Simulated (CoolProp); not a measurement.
A single-stage vapour-compression cycle with the fluid: evaporating at 298.15 K (dew point), condensing at 363.15 K (bubble point), superheat 10 K, subcooling 0 K, compressor efficiency 0.85, no pressure losses. The same conditions are run with several fluids, on thermodynamics alone (safety and materials aside).

Computed with CoolProp (reference Helmholtz-energy equation of state of each fluid (n-perfluorohexane: Gao 2022; cis-2-butene: Lemmon 2005; benzene: Thol 2012; R1336mzz(Z): McLinden 2020; diethyl ether: Thol 2014; R11: Jacobsen 1992)).

Task: Rank n-perfluorohexane, cis-2-butene, benzene, R1336mzz(Z), diethyl ether, R11 by cooling COP, highest first.

Result: benzene (3.23), R11 (3.06), cis-2-butene (2.83), diethyl ether (2.79), R1336mzz(Z) (2.60), n-perfluorohexane (1.70)

```csv
fluid,pressure ratio,discharge temperature (K),refrigerating effect (kJ/kg),volumetric capacity (kJ/m³)
n-perfluorohexane,9.30,363.1,29.9,119
cis-2-butene,5.41,377.8,250,1240
benzene,10.7,391.4,325,127
R1336mzz(Z),7.55,363.1,93.1,455
diethyl ether,7.23,363.3,223,477
R11,6.23,385.8,127,747
```

The compression ends wet for: n-perfluorohexane; R1336mzz(Z).
